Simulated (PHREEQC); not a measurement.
Part of a PHREEQC output (ion-association model, phreeqc.dat) (species under 1e-09 mol/kgw left out):

```
Initial solution 1.

-----------------------------Solution composition------------------------------

	Elements           Molality       Moles

	Cl                5.100e-02   5.100e-02
	Fe(3)             8.800e-03   8.800e-03
	Li                5.100e-02   5.100e-02
	S(6)              2.160e-02   2.160e-02

----------------------------Description of solution----------------------------

                                       pH  =   2.097      Charge balance
                                       pe  =   4.000
    Specific Conductance (µS/cm,  80°C)  = 21841
                        Density (g/cm³)  =   0.97524
                               Volume (L)  =   1.03030
                        Activity of water  =   0.998
                 Ionic strength (mol/kgw)  =   8.356e-02
                       Mass of water (kg)  =   1.000e+00
                 Total alkalinity (eq/kg)  =  -3.440e-02
                       Temperature (°C)  =  80.00
                  Electrical balance (eq)  =   7.703e-14
 Percent error, 100*(Cat-|An|)/(Cat+|An|)  =   0.00
                               Iterations  =  12
                                  Total H  = 1.110343e+02
                                  Total O  = 5.559514e+01

----------------------------Distribution of species----------------------------

                                               Log       Log       Log    mole V
   Species          Molality    Activity  Molality  Activity     Gamma  cm³/mol

   H+              9.782e-03   7.991e-03    -2.010    -2.097    -0.088      0.00
   H2O             5.551e+01   9.977e-01     1.744    -0.001     0.000     18.54
Cl            5.100e-02
   Cl-             5.022e-02   3.806e-02    -1.299    -1.420    -0.120     17.75
   FeCl+2          7.540e-04   2.715e-04    -3.123    -3.566    -0.444     (0)
   FeCl2+          1.367e-05   1.059e-05    -4.864    -4.975    -0.111     (0)
   FeCl3           3.954e-08   4.031e-08    -7.403    -7.395     0.008     (0)
Fe(3)         8.800e-03
   FeSO4+          4.773e-03   3.698e-03    -2.321    -2.432    -0.111     (0)
   FeOH+2          1.868e-03   6.725e-04    -2.729    -3.172    -0.444     (0)
   FeCl+2          7.540e-04   2.715e-04    -3.123    -3.566    -0.444     (0)
   Fe+3            3.346e-04   5.421e-05    -3.475    -4.266    -0.790     (0)
   FeHSO4+2        3.308e-04   1.160e-04    -3.480    -3.935    -0.455     (0)
   Fe(SO4)2-       2.805e-04   2.158e-04    -3.552    -3.666    -0.114     (0)
   Fe(OH)2+        2.075e-04   1.618e-04    -3.683    -3.791    -0.108     (0)
   Fe2(OH)2+4      1.181e-04   1.787e-06    -3.928    -5.748    -1.820     (0)
   FeCl2+          1.367e-05   1.059e-05    -4.864    -4.975    -0.111     (0)
   Fe3(OH)4+5      5.813e-07   8.323e-10    -6.236    -9.080    -2.844     (0)
   FeCl3           3.954e-08   4.031e-08    -7.403    -7.395     0.008     (0)
   Fe(OH)3         1.932e-08   1.969e-08    -7.714    -7.706     0.008     (0)
Li            5.100e-02
   Li+             5.050e-02   3.974e-02    -1.297    -1.401    -0.104     -2.22
   LiSO4-          4.984e-04   3.861e-04    -3.302    -3.413    -0.111     (0)
S(6)          2.160e-02
   HSO4-           9.208e-03   7.086e-03    -2.036    -2.150    -0.114     41.66
   SO4-2           6.229e-03   2.226e-03    -2.206    -2.653    -0.447     16.61
   FeSO4+          4.773e-03   3.698e-03    -2.321    -2.432    -0.111     (0)
   LiSO4-          4.984e-04   3.861e-04    -3.302    -3.413    -0.111     (0)
   FeHSO4+2        3.308e-04   1.160e-04    -3.480    -3.935    -0.455     (0)
   Fe(SO4)2-       2.805e-04   2.158e-04    -3.552    -3.666    -0.114     (0)

------------------------------Saturation indices-------------------------------

  Phase               SI** log IAP   log K(353 K,   1 atm)

  Fe(OH)3(a)       -2.87      2.02    4.89  Fe(OH)3
  Goethite          4.68      2.02   -2.65  FeOOH
  H2(g)           -12.42    -15.55   -3.13  H2
  H2O(g)           -0.33     -0.00    0.33  H2O
  Hematite         11.58      4.05   -7.53  Fe2O3
  O2(g)           -43.20    -46.31   -3.11  O2

**For a gas, SI = log10(fugacity). Fugacity = pressure * phi / 1 atm.
  For ideal gases, phi = 1.
```

Problem. What share of the Cl does its main species hold, and what mean charge does dissolved Cl carry?

Solution. Cl- holds 98 % of the Cl; over all its species the charge per Cl is -0.95.

Precipitation was switched off in this run. The solution is supersaturated, for example in Hematite (slow to form), Goethite (slow to form), so a real one may precipitate; this is no full list. Complexes and solids missing from the database can't appear. At this temperature some constants are extrapolated from 25 °C, and those without enthalpy data are left unchanged. Rows of some solids may be left out of the saturation table. The pe isn't typed and stays at its default of 4, so the indices of metals, sulfur and redox gases mean little. The printed conductance leaves out ions that have no diffusion coefficient in the database. Solids whose constants lack an enthalpy keep their 25 °C log K in the table.
